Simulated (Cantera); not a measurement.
Charge: 1 mol CHF₃, 0.1 mol H₂, at 1948 K and 10.0 mbar.

Method: chemical equilibrium by Gibbs-energy minimisation in Cantera with the NASA 1993 tables (ideal gas, pure condensed phases). Candidate condensed phases: C, C₆H₆, C₇H₈, C₈H₁₈; 95 gas species. Gases not in the tables: C₂F₆ and larger saturated fluorocarbons. Kinetics and transport are ignored.

Base state: HF 0.706, CF₄ 0.242, CF₂ 0.0352, F 0.0151, CF₃ 0.00221, CF 5.37e-5 (mole fractions); condensed: C(graphite).

### Question
What changes in the equilibrium state with this change: temperature from 1948 K to 875 K?

### Answer
| species | before | after |
|---|---|---|
| HF | 0.706 | 0.727 |
| CF₄ | 0.242 | 0.273 |
| CF₂ | 0.0352 | <1e-9 |
| F | 0.0151 | <1e-9 |
| CF₃ | 0.00221 | <1e-9 |
| CF | 5.37e-5 | <1e-9 |
| C(graphite), mol | 0.525 | 0.550 |
Condensed phases not in the tables: fluorocarbon polymer.
